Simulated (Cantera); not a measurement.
Charge: 1 mol acetone, 0.44 mol O2, 0.76 mol H2, held at 1300 K and 29.0 bar.

These are equilibrium values from Cantera (NASA tables, ideal gas, pure condensed phases), not measurements of a reactor. Candidate condensed phases: C, C6H6, C7H8, C8H18, H2O; 110 gas species. The feed counts by its element totals alone. Kinetics and transport are ignored.

Base state: H2 0.564, CO 0.304, CH4 0.0726, H2O 0.0454, CO2 0.0139, C2H4 1.53e-5, C2H6 1.27e-5 (mole fractions); condensed: C(graphite).

Problem. What changes in the equilibrium state with this change: temperature from 1300 K to 2000 K?

Solution. 
```csv
species,before,after
H2,0.564,0.659
CO,0.304,0.334
CH4,0.0726,0.00534
H2O,0.0454,0.000749
CO2,0.0139,8.29e-5
H,1.54e-7,0.000245
C2H2 (acetylene),3.25e-7,0.000506
CH3,3.90e-7,3.93e-5
C2H6,1.27e-5,6.32e-7
"C(graphite), mol",1.05,1.09
```
